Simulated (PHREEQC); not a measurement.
Buffer: speciation

Solution (25 °C): 0.0068 mol KH2PO4, 0.00036 mol Na2CO3 and 0.04 mol NaCl per kg of water. Closed to the air; pH follows from the charge balance.

Computed with PHREEQC (ion-association model, wateq4f.dat).

Precipitation was switched off in this run.

What pH does the model give?

pH 5.93.

In which forms is P present?

H2PO4- 91 %, HPO4-2 8.6 % of the P.

H3PO4, which wateq4f.dat lacks, is added to it with the constant of phreeqc.dat.
